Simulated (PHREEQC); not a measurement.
Part of a PHREEQC output (ion-association model, phreeqc.dat) (species under 1e-09 mol/kgw left out):

```
Initial solution 1.

-----------------------------Solution composition------------------------------

	Elements           Molality       Moles

	N(5)              3.682e-03   3.682e-03
	Na                8.200e-05   8.200e-05
	Pb                1.800e-03   1.800e-03

----------------------------Description of solution----------------------------

                                       pH  =   5.291      Charge balance
                                       pe  =   4.000
    Specific Conductance (µS/cm,  25°C)  = 470
                        Density (g/cm³)  =   0.99756
                               Volume (L)  =   1.00305
                        Activity of water  =   1.000
                 Ionic strength (mol/kgw)  =   5.342e-03
                       Mass of water (kg)  =   1.000e+00
                 Total alkalinity (eq/kg)  =   2.091e-15
                       Temperature (°C)  =  25.00
                  Electrical balance (eq)  =   3.136e-14
 Percent error, 100*(Cat-|An|)/(Cat+|An|)  =   0.00
                               Iterations  =   7
                                  Total H  = 1.110124e+02
                                  Total O  = 5.551727e+01

----------------------------Distribution of species----------------------------

                                               Log       Log       Log    mole V
   Species          Molality    Activity  Molality  Activity     Gamma  cm³/mol

   H+              5.487e-06   5.113e-06    -5.261    -5.291    -0.031      0.00
   OH-             2.142e-09   1.979e-09    -8.669    -8.703    -0.034     -4.06
   H2O             5.551e+01   9.999e-01     1.744    -0.000     0.000     18.07
N(5)          3.682e-03
   NO3-            3.615e-03   3.336e-03    -2.442    -2.477    -0.035     29.53
   PbNO3+          6.742e-05   6.235e-05    -4.171    -4.205    -0.034     (0)
Na            8.200e-05
   Na+             8.200e-05   7.591e-05    -4.086    -4.120    -0.034     -1.42
Pb            1.800e-03
   Pb+2            1.727e-03   1.263e-03    -2.763    -2.898    -0.136    -15.41
   PbNO3+          6.742e-05   6.235e-05    -4.171    -4.205    -0.034     (0)
   PbOH+           5.209e-06   4.818e-06    -5.283    -5.317    -0.034     (0)
   Pb2OH+3         2.752e-07   1.363e-07    -6.560    -6.866    -0.305     (0)

------------------------------Saturation indices-------------------------------

  Phase               SI** log IAP   log K(298 K,   1 atm)

  H2(g)           -18.63    -21.73   -3.10  H2
  H2O(g)           -1.50     -0.00    1.50  H2O
  O2(g)           -46.02    -48.91   -2.89  O2
  Pb(OH)2          -0.47      7.68    8.15  Pb(OH)2

**For a gas, SI = log10(fugacity). Fugacity = pressure * phi / 1 atm.
  For ideal gases, phi = 1.
```

Task: What share of the N does its main species hold, and what mean charge does dissolved N carry?

Result: NO3- holds 98 % of the N; over all its species the charge per N is -0.96.

No solid was allowed to form. Complexes and solids missing from the database can't appear. Rows of some solids may be left out of the saturation table. The pe isn't typed and stays at its default of 4, so the indices of metals, sulfur and redox gases mean little.
